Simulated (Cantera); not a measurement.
Source: NASA polynomial tables (part measured, part estimated), evaluated in Cantera. Values are per mole of reaction as written; species without (g) are pure solids or liquids, kept so even where they would boil at 1 bar. VO: taken at fixed stoichiometry.

### Question
Between 1048 and 1298 K, where is each reaction favourable under standard conditions?
- NO(g) + 2 VO₂(g) ⇌ V₂O₃ + NO₂(g)
- 2 N₂O(g) + 3 V₂O₄ ⇌ 6 VO + 4 NO₂(g)

### Answer
- NO(g) + 2 VO₂(g) ⇌ V₂O₃ + NO₂(g): ΔG° is -408 kJ at 1048 K and -320 kJ at 1298 K; it stays negative (K > 1). ΔH° is -769 kJ and ΔS° -346 J/K at 1298 K.
- 2 N₂O(g) + 3 V₂O₄ ⇌ 6 VO + 4 NO₂(g): ΔG° is 1271 kJ at 1048 K and 1188 kJ at 1298 K; it stays positive (K < 1). ΔH° is 1614 kJ and ΔS° 328 J/K at 1298 K.
